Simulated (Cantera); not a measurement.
Gas-phase reforming

An isothermal, constant-pressure homogeneous reactor starts with CH4 : H2O = 1 : 3.3 (molar parts), at 1923 K and 14.0 bar.

Computed with Cantera and GRI-Mech 3.0 (53 species, 325 reactions). The pressure lies above the range GRI-Mech 3.0 was tuned for (to about 10 atm).

| t (s) | x CH4 | x H2O | x O2 | x CH2O | x H2 | x CH3 | x H2O2 |
|---|---|---|---|---|---|---|---|
| 0.000200 | 0.0740 | 0.648 | 9.01e-9 | 3.76e-5 | 0.208 | 0.000751 | 3.86e-10 |
| 0.000511 | 0.0443 | 0.601 | 5.40e-9 | 1.89e-5 | 0.266 | 0.000428 | 2.97e-10 |
| 0.00130 | 0.0301 | 0.542 | 3.37e-9 | 9.80e-6 | 0.324 | 0.000271 | 2.10e-10 |
| 0.00333 | 0.0235 | 0.469 | 2.04e-9 | 5.11e-6 | 0.385 | 0.000193 | 1.32e-10 |
| 0.00850 | 0.0155 | 0.401 | 1.30e-9 | 2.40e-6 | 0.443 | 0.000117 | 8.20e-11 |
| 0.0217 | 0.00600 | 0.357 | 9.54e-10 | 9.80e-7 | 0.483 | 4.34e-5 | 5.92e-11 |
| 0.0554 | 0.000549 | 0.344 | 8.52e-10 | 4.40e-7 | 0.497 | 3.91e-6 | 5.33e-11 |
| 0.141 | 1.69e-6 | 0.343 | 8.53e-10 | 3.91e-7 | 0.498 | 1.21e-8 | 5.34e-11 |
| 0.361 | 7.39e-7 | 0.343 | 8.53e-10 | 3.90e-7 | 0.498 | 5.28e-9 | 5.34e-11 |
| 0.922 | 7.39e-7 | 0.343 | 8.53e-10 | 3.90e-7 | 0.498 | 5.28e-9 | 5.34e-11 |
| 2.35 | 7.39e-7 | 0.343 | 8.53e-10 | 3.90e-7 | 0.498 | 5.28e-9 | 5.34e-11 |
| 6.01 | 7.39e-7 | 0.343 | 8.53e-10 | 3.90e-7 | 0.498 | 5.28e-9 | 5.34e-11 |
| 15.3 | 7.39e-7 | 0.343 | 8.53e-10 | 3.90e-7 | 0.498 | 5.28e-9 | 5.34e-11 |
| 39.2 | 7.39e-7 | 0.343 | 8.53e-10 | 3.90e-7 | 0.498 | 5.28e-9 | 5.34e-11 |
| 100 | 7.39e-7 | 0.343 | 8.53e-10 | 3.90e-7 | 0.498 | 5.28e-9 | 5.34e-11 |
x: mole fraction; the columns are a selection and need not sum to one.

Equilibrium at this temperature and pressure: CH4 8.03e-7, H2O 0.343, O2 8.53e-10, CH2O 3.90e-7, H2 0.498, CH3 5.74e-9, H2O2 5.34e-11 (gas phase only).
